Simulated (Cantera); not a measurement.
Feed: 1 mol CH₂F₂, 0.5 mol HCl, 0.17 mol H₂, equilibrated at 3123 K and 6400 Pa.

Cantera equilibrium calculation (NASA polynomials, part measured and part estimated; ideal gas, pure solids and liquids). Candidate condensed phases: C, C₆H₆, C₇H₈, C₈H₁₈; 118 gas species. The tables' values for CCl are old estimates; treat these amounts as uncertain. Kinetics and transport are ignored.

Base state: HF 0.590, H 0.168, Cl 0.117, HCl 0.0362, H₂ 0.0350, F 0.0217, C₃ 0.0171, CF 0.00321 (mole fractions); condensed: C(graphite).

Problem. What changes in the equilibrium state with this change: CH₂F₂ replaced by CHF₃?

Solution. 
```csv
species,before,after
HF,0.590,0.501
F,0.0217,0.269
Cl,0.117,0.137
H,0.168,0.0115
H₂,0.0350,0.000164
CF₂,0.000102,0.0157
HCl,0.0362,0.00290
CF,0.00321,0.0398
C₃,0.0171,0.0171
CF₃,1.19e-8,2.27e-5
C₄H₂,0.000112,5.26e-7
C₂H₂ (vinylidene),1.27e-5,5.95e-8
"C(graphite), mol",0.752,0.586
```
